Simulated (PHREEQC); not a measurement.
Part of a PHREEQC output (ion-association model, wateq4f.dat) (species under 1e-09 mol/kgw left out):

```
Initial solution 1.

-----------------------------Solution composition------------------------------

	Elements           Molality       Moles

	Cl                3.800e-03   3.800e-03
	Cu(2)             7.200e-03   7.200e-03
	Na                3.800e-03   3.800e-03
	S(6)              7.200e-03   7.200e-03

----------------------------Description of solution----------------------------

                                       pH  =   4.956      Charge balance
                                       pe  =   4.000
                        Activity of water  =   1.000
                 Ionic strength (mol/kgw)  =   2.517e-02
                       Mass of water (kg)  =   1.000e+00
                 Total alkalinity (eq/kg)  =   2.605e-14
                       Temperature (°C)  =  25.00
                  Electrical balance (eq)  =   4.020e-14
 Percent error, 100*(Cat-|An|)/(Cat+|An|)  =   0.00
                               Iterations  =   9
                                  Total H  = 1.110125e+02
                                  Total O  = 5.553503e+01

----------------------------Distribution of species----------------------------

                                               Log       Log       Log    mole V
   Species          Molality    Activity  Molality  Activity     Gamma  cm³/mol

   H+              1.256e-05   1.107e-05    -4.901    -4.956    -0.055      0.00
   OH-             1.059e-09   9.043e-10    -8.975    -9.044    -0.068     (0)
   H2O             5.551e+01   9.997e-01     1.744    -0.000     0.000     18.07
Cl            3.800e-03
   Cl-             3.769e-03   3.223e-03    -2.424    -2.492    -0.068     (0)
   CuCl+           3.065e-05   2.627e-05    -4.514    -4.581    -0.067     (0)
   CuCl2           4.520e-08   4.546e-08    -7.345    -7.342     0.003     (0)
Cu(2)         7.200e-03
   Cu+2            5.343e-03   3.029e-03    -2.272    -2.519    -0.247     (0)
   CuSO4           1.810e-03   1.821e-03    -2.742    -2.740     0.003     (0)
   CuCl+           3.065e-05   2.627e-05    -4.514    -4.581    -0.067     (0)
   Cu2(OH)2+2      6.014e-06   3.275e-06    -5.221    -5.485    -0.264     (0)
   CuOH+           3.192e-06   2.736e-06    -5.496    -5.563    -0.067     (0)
   Cu(OH)2         5.133e-07   5.163e-07    -6.290    -6.287     0.003     (0)
   CuCl2           4.520e-08   4.546e-08    -7.345    -7.342     0.003     (0)
Na            3.800e-03
   Na+             3.745e-03   3.224e-03    -2.427    -2.492    -0.065     (0)
   NaSO4-          5.503e-05   4.758e-05    -4.259    -4.323    -0.063     (0)
S(6)          7.200e-03
   SO4-2           5.331e-03   2.945e-03    -2.273    -2.531    -0.258     (0)
   CuSO4           1.810e-03   1.821e-03    -2.742    -2.740     0.003     (0)
   NaSO4-          5.503e-05   4.758e-05    -4.259    -4.323    -0.063     (0)
   HSO4-           3.684e-06   3.168e-06    -5.434    -5.499    -0.066     (0)

------------------------------Saturation indices-------------------------------

  Phase               SI** log IAP   log K(298 K,   1 atm)

  Antlerite         1.45      9.74    8.29  Cu3(OH)4SO4
  Atacamite        -0.00      7.34    7.34  Cu2(OH)3Cl
  Brochantite       1.79     17.13   15.34  Cu4(OH)6SO4
  Chalcanthite     -2.41     -5.05   -2.64  CuSO4:5H2O
  Cu(OH)2          -1.25      7.39    8.64  Cu(OH)2
  CuOCuSO4         -9.19      2.34   11.53  CuO:CuSO4
  CuSO4            -8.06     -5.05    3.01  CuSO4
  H2(g)           -17.91    -21.06   -3.15  H2
  H2O(g)           -1.51     -0.00    1.51  H2O
  Halite           -6.57     -4.98    1.58  NaCl
  Langite           0.34     17.13   16.79  Cu4(OH)6SO4:H2O
  Melanothallite  -11.23     -7.50    3.73  CuCl2
  Mirabilite       -6.40     -7.52   -1.11  Na2SO4:10H2O
  O2(g)           -47.36    -50.26   -2.89  O2
  Tenorite         -0.23      7.39    7.62  CuO
  Thenardite       -7.34     -7.51   -0.18  Na2SO4

**For a gas, SI = log10(fugacity). Fugacity = pressure * phi / 1 atm.
  For ideal gases, phi = 1.
```

Problem. What share of the Cu does its main species hold, and what mean charge does dissolved Cu carry?

Solution. Cu+2 holds 74 % of the Cu; over all its species the charge per Cu is 1.49.

This is a speciation only: nothing precipitates in the calculation. The solution is supersaturated, for example in Antlerite, Brochantite, so a real one may precipitate; this is no full list. Complexes and solids missing from the database can't appear. Rows of some solids may be left out of the saturation table. The pe isn't typed and stays at its default of 4, so the indices of metals, sulfur and redox gases mean little.
